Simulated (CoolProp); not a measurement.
A single-stage vapour-compression cycle with the fluid: evaporating at 212.15 K (dew point), condensing at 256.15 K (bubble point), superheat 5 K, subcooling 8 K, compressor efficiency 0.65, no pressure losses. The same conditions are run with several fluids, on thermodynamics alone (safety and materials aside).

Computed with CoolProp (reference Helmholtz-energy equation of state of each fluid (fluoroethane (R161): Wu 2012; R143a: Lemmon and Jacobsen 2000; R134a: Tillner-Roth 1994; ethylene: Smukala 2000; R152A: Outcalt 1996; CHF3 (R23): Penoncello 2003)).

```tsv
fluid	cooling COP	pressure ratio	discharge temperature (K)	refrigerating effect (kJ/kg)	volumetric capacity (kJ/m³)
fluoroethane (R161)	2.75	…	338.0	384	…
R143a	2.75	7.00	…	192	461
R134a	2.79	10.1	…	197	168
ethylene	2.40	…	320.4	314	4040
R152A	…	9.73	333.7	308	160
CHF3 (R23)	2.56	5.14	323.7	176	2200
```

Problem. What belongs in the gaps?

Solution. 
- fluoroethane (R161), pressure ratio: 7.96
- fluoroethane (R161), volumetric capacity (kJ/m³): 311
- R143a, discharge temperature (K): 303.3
- R134a, discharge temperature (K): 311.1
- ethylene, pressure ratio: 3.75
- R152A, cooling COP: 2.77
